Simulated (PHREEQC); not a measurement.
Part of a PHREEQC output (ion-association model, wateq4f.dat) (species under 1e-09 mol/kgw left out):

```
Initial solution 1.

-----------------------------Solution composition------------------------------

	Elements           Molality       Moles

	Al                1.140e-03   1.140e-03
	Cl                3.900e-01   3.900e-01
	S(6)              1.710e-03   1.710e-03

----------------------------Description of solution----------------------------

                                       pH  =   0.537      Charge balance
                                       pe  =   4.000
                        Activity of water  =   0.987
                 Ionic strength (mol/kgw)  =   3.952e-01
                       Mass of water (kg)  =   1.000e+00
                 Total alkalinity (eq/kg)  =  -3.900e-01
                       Temperature (°C)  =  90.00
                  Electrical balance (eq)  =   1.085e-11
 Percent error, 100*(Cat-|An|)/(Cat+|An|)  =   0.00
                               Iterations  =  16
                                  Total H  = 1.114024e+02
                                  Total O  = 5.551306e+01

----------------------------Distribution of species----------------------------

                                               Log       Log       Log    mole V
   Species          Molality    Activity  Molality  Activity     Gamma  cm³/mol

   H+              3.883e-01   2.907e-01    -0.411    -0.537    -0.126      0.00
   H2O             5.551e+01   9.867e-01     1.744    -0.006     0.000     18.66
Al            1.140e-03
   Al+3            1.133e-03   8.359e-05    -2.946    -4.078    -1.132     (0)
   AlSO4+          5.683e-06   3.691e-06    -5.245    -5.433    -0.187     (0)
   AlHSO4+2        1.102e-06   2.608e-07    -5.958    -6.584    -0.626     (0)
   AlOH+2          5.675e-07   1.178e-07    -6.246    -6.929    -0.683     (0)
   Al(SO4)2-       1.609e-09   1.045e-09    -8.793    -8.981    -0.187     (0)
Cl            3.900e-01
   Cl-             3.900e-01   2.436e-01    -0.409    -0.613    -0.204     (0)
S(6)          1.710e-03
   HSO4-           1.666e-03   1.082e-03    -2.778    -2.966    -0.187     (0)
   SO4-2           3.727e-05   6.991e-06    -4.429    -5.155    -0.727     (0)
   AlSO4+          5.683e-06   3.691e-06    -5.245    -5.433    -0.187     (0)
   AlHSO4+2        1.102e-06   2.608e-07    -5.958    -6.584    -0.626     (0)
   Al(SO4)2-       1.609e-09   1.045e-09    -8.793    -8.981    -0.187     (0)

------------------------------Saturation indices-------------------------------

  Phase               SI** log IAP   log K(363 K,   1 atm)

  Al(OH)3(a)       -9.81     -2.49    7.32  Al(OH)3
  Basaluminite    -38.86    -16.16   22.70  Al4(OH)10SO4
  Boehmite         -7.37     -2.48    4.89  AlOOH
  Diaspore         -6.12     -2.48    3.64  AlOOH
  Gibbsite         -7.60     -2.49    5.12  Al(OH)3
  H2(g)            -9.07    -12.45   -3.38  H2
  H2O(g)           -0.14     -0.01    0.13  H2O
  Jurbanite        -5.47     -8.70   -3.23  AlOHSO4
  O2(g)           -47.15    -50.26   -3.11  O2

**For a gas, SI = log10(fugacity). Fugacity = pressure * phi / 1 atm.
  For ideal gases, phi = 1.
```

**Question.** What share of the S does its main species hold, and what mean charge does dissolved S carry?

**Answer.** HSO4- holds 97 % of the S; over all its species the charge per S is -1.01.

Precipitation was switched off in this run. Complexes and solids missing from the database can't appear. At this temperature some constants are extrapolated from 25 °C, and those without enthalpy data are left unchanged. Rows of some solids may be left out of the saturation table. The pe isn't typed and stays at its default of 4, so the indices of metals, sulfur and redox gases mean little. Solids whose constants lack an enthalpy keep their 25 °C log K in the table.
